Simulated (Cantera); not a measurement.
Source: NASA polynomial tables (part measured, part estimated), evaluated in Cantera. Values are per mole of reaction as written; species without (g) are pure solids or liquids, kept so even where they would boil at 1 bar.

NH₃(g) + BF₃(g) → 3 H(g) + B + NF₃(g), with ΔH° = 1704.0 kJ and ΔS° = 163.9 J/K at 300 K.

Question: How far is the shortcut ΔG° ≈ ΔH°(300 K) − T·ΔS°(300 K) from the full temperature-dependent value at 1673, 1723, 1773, 1823, 1873, 1923, 1973, 2023, 2073 K?

Answer: 
```
T (K)  shortcut (kJ)  full (kJ)  difference (kJ)  difference in log10 K
-----  -------------  ---------  ---------------  ---------------------
1673          1429.7     1368.0             61.7                  -1.93
1723          1421.5     1356.5             65.1                  -1.97
1773          1413.3     1344.9             68.4                  -2.02
1823          1405.1     1333.3             71.9                  -2.06
1873          1396.9     1321.6             75.3                  -2.10
1923          1388.7     1309.9             78.8                  -2.14
1973          1380.5     1298.2             82.3                  -2.18
2023          1372.4     1286.5             85.9                  -2.22
2073          1364.2     1274.7             89.5                  -2.25
```
The shortcut ignores the heat-capacity change of the reaction.
